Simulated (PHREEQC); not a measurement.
Acid mine or pickling water (model solution)

Synthetic water in mg/L, 85 °C, pH 3.8, pe 12.2:

| constituent | mg/L |
|---|---|
| Na | 99.9 |
| K | 4.16 |
| Ca | 63.7 |
| Mg | 36.4 |
| Cl | 51.7 |
| S(6) as SO4 | 400 |
| Al | 0.325 |

Valence states are taken as typed.

The numbers come from PHREEQC with the ion-association model, phreeqc.dat.

Task: Give the saturation index SI = log(IAP/K) of Al(OH)3(a) (Al(OH)3), Gypsum (CaSO4:2H2O), Gibbsite (Al(OH)3), before anything precipitates. Which could form?

Result: Al(OH)3(a) -2.44; Gypsum -1.11; Gibbsite -0.20. All of them are undersaturated. (pH 3.80.)

Constants without temperature data keep their 25 °C values here.
